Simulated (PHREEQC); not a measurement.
Part of a PHREEQC output (ion-association model, phreeqc.dat) (species under 1e-09 mol/kgw left out):

```
Initial solution 1.

-----------------------------Solution composition------------------------------

	Elements           Molality       Moles

	Br                2.100e-03   2.100e-03
	N(5)              4.200e-04   4.200e-04
	P                 5.400e-03   5.400e-03

----------------------------Description of solution----------------------------

                                       pH  =   2.278      Charge balance
                                       pe  =   4.000
    Specific Conductance (µS/cm,  25°C)  = 2147
                        Density (g/cm³)  =   0.99749
                               Volume (L)  =   1.00324
                        Activity of water  =   1.000
                 Ionic strength (mol/kgw)  =   5.665e-03
                       Mass of water (kg)  =   1.000e+00
                 Total alkalinity (eq/kg)  =  -7.920e-03
                       Temperature (°C)  =  25.00
                  Electrical balance (eq)  =  -1.226e-11
 Percent error, 100*(Cat-|An|)/(Cat+|An|)  =  -0.00
                               Iterations  =   8
                                  Total H  = 1.110312e+02
                                  Total O  = 5.552908e+01

----------------------------Distribution of species----------------------------

                                               Log       Log       Log    mole V
   Species          Molality    Activity  Molality  Activity     Gamma  cm³/mol

   H+              5.665e-03   5.270e-03    -2.247    -2.278    -0.031      0.00
   H2O             5.551e+01   9.998e-01     1.744    -0.000     0.000     18.07
Br            2.100e-03
   Br-             2.100e-03   1.934e-03    -2.678    -2.714    -0.036     24.60
N(5)          4.200e-04
   NO3-            4.200e-04   3.868e-04    -3.377    -3.412    -0.036     29.53
P             5.400e-03
   H2PO4-          3.145e-03   2.909e-03    -2.502    -2.536    -0.034     33.25
   H3PO4           2.255e-03   2.258e-03    -2.647    -2.646     0.001     47.41
   HPO4-2          4.695e-08   3.427e-08    -7.328    -7.465    -0.137      6.87

------------------------------Saturation indices-------------------------------

  Phase               SI** log IAP   log K(298 K,   1 atm)

  H2(g)           -12.61    -15.71   -3.10  H2
  H2O(g)           -1.50     -0.00    1.50  H2O
  O2(g)           -58.08    -60.97   -2.89  O2

**For a gas, SI = log10(fugacity). Fugacity = pressure * phi / 1 atm.
  For ideal gases, phi = 1.
```

What share of the P does its main species hold, and what mean charge does dissolved P carry?

H2PO4- holds 58 % of the P; over all its species the charge per P is -0.58.

This is a speciation only: nothing precipitates in the calculation. Rows of some solids may be left out of the saturation table. The pe isn't typed and stays at its default of 4, so the indices of metals, sulfur and redox gases mean little.
